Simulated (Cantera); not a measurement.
Input: 1 mol CHF₃, 0.16 mol H₂, equilibrated at 10.0 mbar.

Cantera equilibrium calculation (NASA polynomials, part measured and part estimated; ideal gas, pure solids and liquids). Candidate condensed phases: C, C₆H₆, C₇H₈, C₈H₁₈; 95 gas species. Gases not in the tables: C₂F₆ and larger saturated fluorocarbons. The numbers say what is thermodynamically allowed, not how fast it happens. All values below are at 1850 K.

Base state: HF 0.750, CF₄ 0.230, CF₂ 0.0139, F 0.00527, CF₃ 0.00102, CF 1.10e-5 (mole fractions); condensed: C(graphite).

Question: What changes in the equilibrium state with this change: H₂ from 0.16 to 2.9 mol?

Answer: 
```tsv
species	before	after
HF	0.750	0.611
H₂	2.66e-8	0.385
H	8.79e-7	0.00334
CF₄	0.230	<1e-9
CF₂	0.0139	<1e-9
CF₃	0.00102	<1e-9
C₂H₂ (acetylene)	<1e-9	0.000101
C(graphite), mol	0.570	0.999
```
